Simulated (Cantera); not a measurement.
An adiabatic, constant-pressure homogeneous reactor starts with 4.10 % C₂H₄, 20.1 % O₂, 75.8 % N₂, equivalence ratio 0.61, at 1673 K and 52000 Pa.

Model: GRI-Mech 3.0 (53 species, 325 reactions), integrated in Cantera. GRI-Mech 3.0 was tuned for natural gas; its chemistry of ethylene as a main component is partial and can be far from experiment.

One state of this run: T (K) = 2457; x C₂H₄ = <1e-12; x O₂ = 0.0811; x CH₄ = <1e-12; x HCN = 5.73e-12; x H = 0.0105. x: mole fraction; the columns are a selection and need not sum to one.

Problem. Which value of t (s) does it belong to?
A. 0.000330
B. 0.0112
C. 0.000102
D. 0.118

Solution. A, 0.000330
